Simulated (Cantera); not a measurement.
A Cantera script and what it prints.

```python
import numpy as np
import cantera as ct

gas_names = """
    N2 NO
""".split()
cond_names = """
    V2O4(I) V2O4(II) V2O4(L) VO(s) VO(L)
""".split()


# ... load() reads the species with a 1 bar reference pressure and builds the phases ...
species = {s.name: s for s in load("nasa_gas.yaml", gas_names) + load("nasa_condensed.yaml", cond_names)}
# Each term lists the table entries of one substance; the one whose range holds T is used.
reactions = {
    'V2O4 + N2(g) = 2 VO + 2 NO(g)':
        [(-1, ['V2O4(I)', 'V2O4(II)', 'V2O4(L)']), (-1, ['N2']), (2, ['VO(s)', 'VO(L)']), (2, ['NO'])],
}


def pick(names, T):
    return next(species[n] for n in names if species[n].thermo.min_temp <= T <= species[n].thermo.max_temp)


results = []
for label, terms in reactions.items():
    print(label)
    print("     T/K   dH/kJ  dS/(J/K)   dG/kJ   log10 K")
    for T in [300, 1325, 1525, 1725, 1925, 2125, 2325, 2525, 2725, 2925]:
        used = [(nu, pick(names, T)) for nu, names in terms]
        dH = sum(nu * s.thermo.h(T) for nu, s in used) / 1e6
        dS = sum(nu * s.thermo.s(T) for nu, s in used) / 1e3
        dG = dH - T * dS / 1e3
        logK = -dG * 1e6 / (ct.gas_constant * T * np.log(10))
        results.append((label, T, dH, dS, dG, logK, [s.name for _, s in used]))
        print(f"{T:8g} {dH:8.1f} {dS:8.1f} {dG:8.1f} {logK:8.2f}")
```

Result:

```
V2O4 + N2(g) = 2 VO + 2 NO(g)
     T/K   dH/kJ  dS/(J/K)   dG/kJ   log10 K
     300    746.2    204.5    684.8  -119.24
    1325    731.9    170.4    506.2   -19.95
    1525    732.1    170.5    472.1   -16.17
    1725    732.8    170.9    438.0   -13.26
    1925    618.2    107.9    410.5   -11.14
    2125    720.5    157.5    385.9    -9.49
    2325    710.5    152.9    354.9    -7.97
    2525    700.4    148.8    324.7    -6.72
    2725    690.5    145.0    295.3    -5.66
    2925    680.5    141.5    266.7    -4.76
```

Cantera with NASA thermochemical tables; ideal gases at 1 bar, condensed phases pure. VO: taken at fixed stoichiometry. Condensed species are held in their standard states even where they would react or evaporate.
